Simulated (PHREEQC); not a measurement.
Part of a PHREEQC output (ion-association model, phreeqc.dat) (species under 1e-09 mol/kgw left out):

```
Initial solution 1.

-----------------------------Solution composition------------------------------

	Elements           Molality       Moles

	K                 5.400e-02   5.400e-02
	N(5)              2.780e-04   2.780e-04
	Na                1.100e-04   1.100e-04
	S(6)              5.400e-02   5.400e-02
	Sr                9.230e-05   9.230e-05

----------------------------Description of solution----------------------------

                                       pH  =   1.679      Charge balance
                                       pe  =   4.000
    Specific Conductance (µS/cm,  38°C)  = 18680
                        Density (g/cm³)  =   0.99815
                               Volume (L)  =   1.00925
                        Activity of water  =   0.998
                 Ionic strength (mol/kgw)  =   9.829e-02
                       Mass of water (kg)  =   1.000e+00
                 Total alkalinity (eq/kg)  =  -5.398e-02
                       Temperature (°C)  =  38.00
                  Electrical balance (eq)  =  -6.340e-13
 Percent error, 100*(Cat-|An|)/(Cat+|An|)  =  -0.00
                               Iterations  =   9
                                  Total H  = 1.110664e+02
                                  Total O  = 5.572305e+01

----------------------------Distribution of species----------------------------

                                               Log       Log       Log    mole V
   Species          Molality    Activity  Molality  Activity     Gamma  cm³/mol

   H+              2.548e-02   2.096e-02    -1.594    -1.679    -0.085      0.00
   H2O             5.551e+01   9.978e-01     1.744    -0.001     0.000     18.14
K             5.400e-02
   K+              5.055e-02   3.846e-02    -1.296    -1.415    -0.119      9.60
   KSO4-           3.454e-03   2.712e-03    -2.462    -2.567    -0.105     34.61
N(5)          2.780e-04
   NO3-            2.780e-04   2.085e-04    -3.556    -3.681    -0.125     30.80
Na            1.100e-04
   Na+             1.054e-04   8.239e-05    -3.977    -4.084    -0.107     -0.54
   NaSO4-          4.595e-06   3.609e-06    -5.338    -5.443    -0.105     15.81
S(6)          5.400e-02
   HSO4-           2.851e-02   2.217e-02    -1.545    -1.654    -0.109     41.23
   SO4-2           2.200e-02   8.076e-03    -1.658    -2.093    -0.435     16.87
   KSO4-           3.454e-03   2.712e-03    -2.462    -2.567    -0.105     34.61
   SrSO4           3.770e-05   3.857e-05    -4.424    -4.414     0.010     24.65
   NaSO4-          4.595e-06   3.609e-06    -5.338    -5.443    -0.105     15.81
Sr            9.230e-05
   Sr+2            5.460e-05   2.115e-05    -4.263    -4.675    -0.412    -17.35
   SrSO4           3.770e-05   3.857e-05    -4.424    -4.414     0.010     24.65

------------------------------Saturation indices-------------------------------

  Phase               SI** log IAP   log K(311 K,   1 atm)

  Celestite        -0.04     -6.77   -6.73  SrSO4
  H2(g)           -11.44    -14.56   -3.13  H2
  H2O(g)           -1.19     -0.00    1.18  H2O
  O2(g)           -56.27    -59.24   -2.97  O2

**For a gas, SI = log10(fugacity). Fugacity = pressure * phi / 1 atm.
  For ideal gases, phi = 1.
```

**Question.** What share of the Sr does its main species hold, and what mean charge does dissolved Sr carry?

**Answer.** Sr+2 holds 59 % of the Sr; over all its species the charge per Sr is 1.18.

Precipitation was switched off in this run. Away from 25 °C the constants follow the database's enthalpies or fits; those with neither stay at their 25 °C values. Rows of some solids may be left out of the saturation table. The pe isn't typed and stays at its default of 4, so the indices of metals, sulfur and redox gases mean little. Solids whose constants lack an enthalpy keep their 25 °C log K in the table.
